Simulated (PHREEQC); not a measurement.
## Acid mine or pickling water: speciation

Model water analysis in mmol/kgw, 25 °C, pH 2.24: Na 61; K 1.88; Ca 24.5; Mg 0.529; Cl 22; S(6) 57.2; Mn(2) 0.129; Br 0.256.

Valence states are taken as typed.

Equilibrium calculation in PHREEQC: Pitzer model, pitzer.dat.

Question: Give the saturation index SI = log(IAP/K) of Sylvite (KCl), Gypsum (CaSO4:2H2O), Mirabilite (Na2SO4:10H2O), Epsomite (MgSO4:7H2O), Thenardite (Na2SO4), Syngenite (K2Ca(SO4)2:H2O), Arcanite (K2SO4), before anything precipitates. Which could form?

Answer: Sylvite -5.57; Gypsum +0.32; Mirabilite -3.44; Epsomite -4.02; Thenardite -4.37; Syngenite -5.57; Arcanite -5.83. Supersaturated: Gypsum. (pH 2.24.)
